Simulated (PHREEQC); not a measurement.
PHREEQC input (ion-association model, phreeqc.dat):

```
SOLUTION 1
  temp 35
  units mol/kgw
  pH 7 charge
  Ca 0.00021
END
```

Output (species under 1e-10 mol/kgw left out):

```
Initial solution 1.

-----------------------------Solution composition------------------------------

	Elements           Molality       Moles

	Ca                2.100e-04   2.100e-04

----------------------------Description of solution----------------------------

                                       pH  =  10.290      Charge balance
                                       pe  =   4.000
    Specific Conductance (µS/cm,  35°C)  = 130
                        Density (g/cm³)  =   0.99405
                               Volume (L)  =   1.00600
                        Activity of water  =   1.000
                 Ionic strength (mol/kgw)  =   6.288e-04
                       Mass of water (kg)  =   1.000e+00
                 Total alkalinity (eq/kg)  =   4.200e-04
                       Temperature (°C)  =  35.00
                  Electrical balance (eq)  =  -2.643e-12
 Percent error, 100*(Cat-|An|)/(Cat+|An|)  =  -0.00
                               Iterations  =   8
                                  Total H  = 1.110129e+02
                                  Total O  = 5.550664e+01

----------------------------Distribution of species----------------------------

                                               Log       Log       Log    mole V
   Species          Molality    Activity  Molality  Activity     Gamma  cm³/mol

   OH-             4.194e-04   4.073e-04    -3.377    -3.390    -0.013     -3.85
   H2O             5.551e+01   1.000e+00     1.744    -0.000     0.000     18.12
Ca            2.100e-04
   Ca+2            2.094e-04   1.867e-04    -3.679    -3.729    -0.050    -18.13
   CaOH+           6.212e-07   6.034e-07    -6.207    -6.219    -0.013     (0)

------------------------------Saturation indices-------------------------------

  Phase               SI** log IAP   log K(308 K,   1 atm)

  H2(g)           -28.65    -31.77   -3.12  H2
  H2O(g)           -1.26     -0.00    1.26  H2O
  O2(g)           -22.76    -25.72   -2.96  O2

**For a gas, SI = log10(fugacity). Fugacity = pressure * phi / 1 atm.
  For ideal gases, phi = 1.
```

This is a speciation only: nothing precipitates in the calculation. Rows of some solids may be left out of the saturation table. The pe isn't typed and stays at its default of 4, so the indices of metals, sulfur and redox gases mean little. Solids whose constants lack an enthalpy keep their 25 °C log K in the table.
